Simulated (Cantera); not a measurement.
Input (Python, Cantera):

```python
import numpy as np
import cantera as ct

gas = ct.Solution("gri30.yaml")
gas.TPX = 1298, 1000000, {'C2H6': 0.0038, 'O2': 0.027, 'N2': 1}
inlet = ct.Reservoir(gas, clone=True)

reactor = ct.IdealGasConstPressureReactor(gas, energy="off", clone=False)
exhaust = ct.Reservoir(gas, clone=True)
tau = [0.4, 0.14, 0.052, 0.019, 0.0069, 0.0025, 0.0009, 0.00032, 0.00012][0]
for a, b in ((inlet, reactor), (reactor, exhaust)):
    ct.MassFlowController(a, b, mdot=lambda t: reactor.mass / tau)
net = ct.ReactorNet([reactor])
show = ['C2H6', 'O2', 'CH2O', 'H2O2', 'HCN']

rows = []
print(f"{'tau/s':>10s}{'T/K':>9s}" + "".join(f"{s:>11s}" for s in show))
for tau in [0.4, 0.14, 0.052, 0.019, 0.0069, 0.0025, 0.0009, 0.00032, 0.00012]:
    net.initial_time = 0.0
    net.advance(30 * tau)
    before = gas.X
    net.advance(40 * tau)
    drift = np.max(np.abs(gas.X - before) / (gas.X + 1e-9))
    rows.append([gas.T, *gas[show].X, drift])
    print(f"{tau:10.3e}{gas.T:9.1f}" + "".join(f"{x:11.3e}" for x in gas[show].X))
```

Output:

```
     tau/s      T/K       C2H6         O2       CH2O       H2O2        HCN
 4.000e-01   1298.0  2.174e-06  1.338e-02  4.555e-07  1.805e-08  3.902e-10
 1.400e-01   1298.0  4.807e-06  1.351e-02  1.101e-06  5.738e-08  5.784e-10
 5.200e-02   1298.0  9.609e-06  1.373e-02  2.387e-06  1.601e-07  6.340e-10
 1.900e-02   1298.0  1.889e-05  1.414e-02  5.029e-06  4.095e-07  5.959e-10
 6.900e-03   1298.0  3.764e-05  1.481e-02  1.058e-05  9.523e-07  6.509e-10
 2.500e-03   1298.0  7.967e-05  1.591e-02  2.310e-05  2.053e-06  1.004e-09
 9.000e-04   1298.0  1.908e-04  1.771e-02  5.333e-05  4.298e-06  1.387e-09
 3.200e-04   1298.0  5.303e-04  2.062e-02  1.168e-04  9.096e-06  8.233e-10
 1.200e-04   1298.0  1.517e-03  2.408e-02  1.541e-04  1.577e-05  9.737e-11
```

Detailed kinetics in Cantera: GRI-Mech 3.0 (53 species, 325 reactions).
